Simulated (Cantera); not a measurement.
A closed system holds: 1 mol SiHCl₃, a varied amount of C₂H₄, 2.2 mol H₂, 0.03 mol C₃H₈, held at 13300 Pa.

These are equilibrium values from Cantera (NASA tables, ideal gas, pure condensed phases), not measurements of a reactor. Candidate condensed phases: C, C₆H₆, C₇H₈, C₈H₁₈, Si, SiC; 109 gas species. The tables' values for SiCl₃ are old estimates. Rates play no part.

Q: What condenses at these points (T in K, n(C₂H₄) in mol): (1400, 0.64); (2150, 0.64); (1250, 0.64); (2000, 0.26); (2150, 1)?

A: 
| T (K) | n(C₂H₄) in mol | condensed phases | Si condensed (%) |
|---|---|---|---|
| 1400 | 0.64 | C + SiC | 81.0 |
| 2150 | 0.64 | C + SiC | 65.6 |
| 1250 | 0.64 | C + SiC | 67.7 |
| 2000 | 0.26 | SiC | 60.8 |
| 2150 | 1 | C + SiC | 69.8 |
